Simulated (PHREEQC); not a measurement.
0.32 mol of Quartz (SiO2) reacts with 1 kg of water at 80 °C by the database's rate law, with 2 m² per mol, salt factor 1. Oxygen is held at 0.21 atm. CO2 is held at log p = -0.5 (atm). Nothing may precipitate in this run.

Base run: PHREEQC, ion-association model, phreeqc.dat. Each further column changes one thing. The table gives dissolved Si (mol/kgw).

```csv
time (s),base,surface area ten times larger,temperature from 80 to 95 °C
20000,7.42e-8,7.41e-7,2.59e-7
50200,1.86e-7,1.86e-6,6.49e-7
200000,7.41e-7,7.36e-6,2.58e-6
796000,2.94e-6,2.87e-5,1.02e-5
2000000,7.36e-6,6.90e-5,2.54e-5
5020000,1.83e-5,0.000156,6.21e-5
2.00e7,6.90e-5,0.000389,0.000217
```

At this temperature some constants are extrapolated from 25 °C, and those without enthalpy data are left unchanged.
